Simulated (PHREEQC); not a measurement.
Part of a PHREEQC output (ion-association model, phreeqc.dat) (species under 1e-09 mol/kgw left out):

```
Initial solution 1.

-----------------------------Solution composition------------------------------

	Elements           Molality       Moles

	Cl                3.600e-03   3.600e-03
	Cu(2)             2.800e-02   2.800e-02
	Na                1.400e-01   1.400e-01
	S(6)              9.800e-02   9.800e-02

----------------------------Description of solution----------------------------

                                       pH  =   3.556      Charge balance
                                       pe  =   4.000
    Specific Conductance (µS/cm,  90°C)  = 34505
                        Density (g/cm³)  =   0.97792
                               Volume (L)  =   1.03745
                        Activity of water  =   0.996
                 Ionic strength (mol/kgw)  =   2.311e-01
                       Mass of water (kg)  =   1.000e+00
                 Total alkalinity (eq/kg)  =  -3.600e-03
                       Temperature (°C)  =  90.00
                  Electrical balance (eq)  =  -4.441e-16
 Percent error, 100*(Cat-|An|)/(Cat+|An|)  =  -0.00
                               Iterations  =  10
                                  Total H  = 1.110161e+02
                                  Total O  = 5.589823e+01

----------------------------Distribution of species----------------------------

                                               Log       Log       Log    mole V
   Species          Molality    Activity  Molality  Activity     Gamma  cm³/mol

   H+              3.616e-04   2.783e-04    -3.442    -3.556    -0.114      0.00
   OH-             2.127e-09   1.409e-09    -8.672    -8.851    -0.179     -4.15
   H2O             5.551e+01   9.959e-01     1.744    -0.002     0.000     18.66
Cl            3.600e-03
   Cl-             3.199e-03   2.150e-03    -2.495    -2.668    -0.173     17.59
   CuCl+           4.002e-04   2.706e-04    -3.398    -3.568    -0.170     -6.99
   CuCl2           5.274e-07   5.562e-07    -6.278    -6.255     0.023     70.03
Cu(2)         2.800e-02
   CuSO4           1.491e-02   1.573e-02    -1.826    -1.803     0.023     17.28
   Cu+2            1.267e-02   3.428e-03    -1.897    -2.465    -0.568    -27.27
   CuCl+           4.002e-04   2.706e-04    -3.398    -3.568    -0.170     -6.99
   Cu2(OH)2+2      5.216e-06   1.317e-06    -5.283    -5.880    -0.598     (0)
   CuCl2           5.274e-07   5.562e-07    -6.278    -6.255     0.023     70.03
   CuOH+           1.815e-07   1.227e-07    -6.741    -6.911    -0.170     (0)
Na            1.400e-01
   Na+             1.262e-01   8.940e-02    -0.899    -1.049    -0.150      0.76
   NaSO4-          1.378e-02   9.771e-03    -1.861    -2.010    -0.149     12.67
S(6)          9.800e-02
   SO4-2           6.605e-02   1.555e-02    -1.180    -1.808    -0.628     17.23
   CuSO4           1.491e-02   1.573e-02    -1.826    -1.803     0.023     17.28
   NaSO4-          1.378e-02   9.771e-03    -1.861    -2.010    -0.149     12.67
   HSO4-           3.249e-03   2.303e-03    -2.488    -2.638    -0.149     41.82

------------------------------Saturation indices-------------------------------

  Phase               SI** log IAP   log K(363 K,   1 atm)

  H2(g)           -15.38    -18.49   -3.12  H2
  H2O(g)           -0.17     -0.00    0.16  H2O
  Halite           -5.33     -3.72    1.61  NaCl
  O2(g)           -35.06    -38.18   -3.11  O2

**For a gas, SI = log10(fugacity). Fugacity = pressure * phi / 1 atm.
  For ideal gases, phi = 1.
```

What share of the S does its main species hold, and what mean charge does dissolved S carry?

SO4-2 holds 67 % of the S; over all its species the charge per S is -1.52.

Precipitation was switched off in this run. At this temperature some constants are extrapolated from 25 °C, and those without enthalpy data are left unchanged. Rows of some solids may be left out of the saturation table. The pe isn't typed and stays at its default of 4, so the indices of metals, sulfur and redox gases mean little. Solids whose constants lack an enthalpy keep their 25 °C log K in the table.
